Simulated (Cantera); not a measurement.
Input (Python, Cantera) and output of one run.

```python
import numpy as np
import cantera as ct

gas_names = """

""".split()
cond_names = """
    VO(s) VO(L) V(cr) V(L) V2O4(I) V2O4(II) V2O4(L)
""".split()


def load(file, names, dense=False):
    # The tables refer to 1 bar. Condensed volumes are neglected.
    table = {s.name: s for s in ct.Species.list_from_file(file)}
    out = []
    for n in names:
        d = dict(table[n].input_data)
        d["thermo"] = dict(d["thermo"], **{"reference-pressure": 1e5})
        if dense:
            d["equation-of-state"] = {"model": "constant-volume", "density": "1e6 g/cm^3"}
        out.append(ct.Species.from_dict(d))
    return out


species = {s.name: s for s in load("nasa_gas.yaml", gas_names) + load("nasa_condensed.yaml", cond_names)}
# Each term lists the table entries of one substance; the one whose range holds T is used.
reactions = {
    '4 VO = 2 V + V2O4':
        [(-4, ['VO(s)', 'VO(L)']), (2, ['V(cr)', 'V(L)']), (1, ['V2O4(I)', 'V2O4(II)', 'V2O4(L)'])],
}


def pick(names, T):
    return next(species[n] for n in names if species[n].thermo.min_temp <= T <= species[n].thermo.max_temp)


results = []
for label, terms in reactions.items():
    print(label)
    print("     T/K   dH/kJ  dS/(J/K)   dG/kJ   log10 K")
    for T in [300, 850, 1050, 1250, 1450, 1650, 1850, 2050, 2250, 2450]:
        used = [(nu, pick(names, T)) for nu, names in terms]
        dH = sum(nu * s.thermo.h(T) for nu, s in used) / 1e6
        dS = sum(nu * s.thermo.s(T) for nu, s in used) / 1e3
        dG = dH - T * dS / 1e3
        logK = -dG * 1e6 / (ct.gas_constant * T * np.log(10))
        results.append((label, T, dH, dS, dG, logK, [s.name for _, s in used]))
        print(f"{T:8g} {dH:8.1f} {dS:8.1f} {dG:8.1f} {logK:8.2f}")
```

It prints:

```
4 VO = 2 V + V2O4
     T/K   dH/kJ  dS/(J/K)   dG/kJ   log10 K
     300    299.9      5.0    298.4   -51.95
     850    302.2     19.0    286.0   -17.58
    1050    298.2     14.8    282.7   -14.06
    1250    293.3     10.5    280.1   -11.71
    1450    287.4      6.2    278.5   -10.03
    1650    280.8      1.9    277.6    -8.79
    1850    386.6     60.0    275.6    -7.78
    2050    385.3     59.3    263.7    -6.72
    2250    222.7    -21.0    269.9    -6.27
    2450    233.7    -16.3    273.6    -5.83
```

Source: NASA polynomial tables (part measured, part estimated), evaluated in Cantera. VO: taken at fixed stoichiometry. Condensed species are held in their standard states even where they would react or evaporate.
